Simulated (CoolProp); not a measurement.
A single-stage vapour-compression cycle with the fluid: evaporating at 312.15 K (dew point), condensing at 370.15 K (bubble point), superheat 8 K, subcooling 2 K, compressor efficiency 0.65, no pressure losses. The same conditions are run with several fluids, on thermodynamics alone (safety and materials aside).

Computed with CoolProp (reference Helmholtz-energy equation of state of each fluid (cis-2-butene: Lemmon 2005; R1336mzz(E): Akasaka 2023; n-butane: Bücker 2006; R1234ze(E): Thol 2016; n-perfluorohexane: Gao 2022; carbonyl sulfide: Lemmon 2006)).

| fluid | cooling COP | pressure ratio | discharge temperature (K) | refrigerating effect (kJ/kg) | volumetric capacity (kJ/m³) |
|---|---|---|---|---|---|
| cis-2-butene | 2.63 | 4.07 | 391.0 | 251 | 1890 |
| R1336mzz(E) | 2.13 | 4.55 | 375.8 | 68.6 | 1450 |
| n-butane | 2.43 | 3.91 | 379.7 | 208 | 1840 |
| R1234ze(E) | 1.91 | 3.82 | 385.7 | 73.2 | 2760 |
| n-perfluorohexane | 1.77 | 6.27 | 370.1 | 33.8 | 233 |
| carbonyl sulfide | 2.07 | 3.08 | 433.6 | 139 | 6910 |

The compression ends wet for: n-perfluorohexane.
